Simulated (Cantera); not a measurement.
Source: NASA polynomial tables (part measured, part estimated), evaluated in Cantera. Values are per mole of reaction as written; species without (g) are pure solids or liquids, kept so even where they would boil at 1 bar.

4 N(g) + 2 Al₂O(g) = O₂(g) + 4 AlN

| T (K) | ΔH° (kJ) | ΔS° (J/K) | ΔG° (kJ) | log10 K |
|---|---|---|---|---|
| 923 | -2870.6 | -835.2 | -2099.7 | 118.82 |
| 973 | -2869.4 | -834.0 | -2058.0 | 110.48 |
| 1023 | -2868.2 | -832.7 | -2016.3 | 102.95 |
| 1073 | (withheld) | (withheld) | (withheld) | (withheld) |
| 1123 | -2865.6 | -830.3 | -1933.1 | 89.92 |
| 1173 | -2864.2 | -829.1 | -1891.7 | 84.24 |
| 1223 | (withheld) | (withheld) | (withheld) | (withheld) |
| 1273 | -2861.3 | -826.8 | -1808.9 | 74.22 |
| 1323 | (withheld) | (withheld) | (withheld) | (withheld) |
| 1373 | (withheld) | (withheld) | (withheld) | (withheld) |

### Question
Some entries are withheld; supply them.

### Answer

- 1073, ΔH° (kJ): -2866.9
- 1073, ΔS° (J/K): -831.5
- 1073, ΔG° (kJ): -1974.7
- 1073, log10 K: 96.13
- 1223, ΔH° (kJ): -2862.8
- 1223, ΔS° (J/K): -827.9
- 1223, ΔG° (kJ): -1850.2
- 1223, log10 K: 79.02
- 1323, ΔH° (kJ): -2859.8
- 1323, ΔS° (J/K): -825.6
- 1323, ΔG° (kJ): -1767.5
- 1323, log10 K: 69.79
- 1373, ΔH° (kJ): -2858.3
- 1373, ΔS° (J/K): -824.5
- 1373, ΔG° (kJ): -1726.3
- 1373, log10 K: 65.67
